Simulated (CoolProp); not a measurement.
The fluid at 293.15 K and 0.573 MPa (gas) is heated at constant pressure to 347.4 K. The same conditions are run with several fluids, on thermodynamics alone (safety and materials aside).

Model: reference Helmholtz-energy equation of state of each fluid (CHF3 (R23): Penoncello 2003; CH2F2 (R32): Tillner-Roth 1997; R404A: Lemmon 2003; ethylene: Smukala 2000; hydrogen chloride: Thol 2018), in CoolProp. Blends and air are pseudo-pure fits.

Problem. Rank CHF3 (R23), CH2F2 (R32), R404A, ethylene, hydrogen chloride by heat (kJ/kg), highest first.

Solution. ethylene (89.7), R404A (52.8), CH2F2 (R32) (52.1), hydrogen chloride (46.0), CHF3 (R23) (43.2)

```json
[
 {"fluid": "CHF3 (R23)", "final density (kg/m³)": "14.3"},
 {"fluid": "CH2F2 (R32)", "final density (kg/m³)": "10.8"},
 {"fluid": "R404A", "final density (kg/m³)": "20.5"},
 {"fluid": "ethylene", "final density (kg/m³)": "5.68"},
 {"fluid": "hydrogen chloride", "final density (kg/m³)": "7.39"}
]
```
